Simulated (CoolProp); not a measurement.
A simple Rankine cycle with diethyl ether: condensing at 290.15 K, boiler at 0.885 MPa, turbine inlet 388.9 K, turbine efficiency 0.75, pump efficiency 0.7, no recuperator. Each further row changes one setting.

Values from CoolProp's reference Helmholtz-energy equation of state, Thol 2014.

| case | thermal efficiency (%) | net work (kJ/kg) | heat in (kJ/kg) | turbine exit temperature (K) | volume ratio over the turbine |
|---|---|---|---|---|---|
| as stated | 14.5 | 75.4 | 519 | 331.2 | 17.6 |
| turbine inlet 408.9 K | 14.5 | ? | 563 | 352.8 | 17.0 |
| condensing temperature 282.15 K | 15.7 | 84.1 | ? | 325.8 | 24.3 |
| boiler pressure 0.619 MPa | 13.0 | ? | 530 | 341.3 | 11.7 |
| turbine efficiency 0.65 | 12.6 | 65.1 | 519 | 337.0 | 17.9 |

**Question.** Fill in the missing entries.

**Answer.** 
- turbine inlet 408.9 K, net work (kJ/kg): 81.4
- condensing temperature 282.15 K, heat in (kJ/kg): 537
- boiler pressure 0.619 MPa, net work (kJ/kg): 69.1
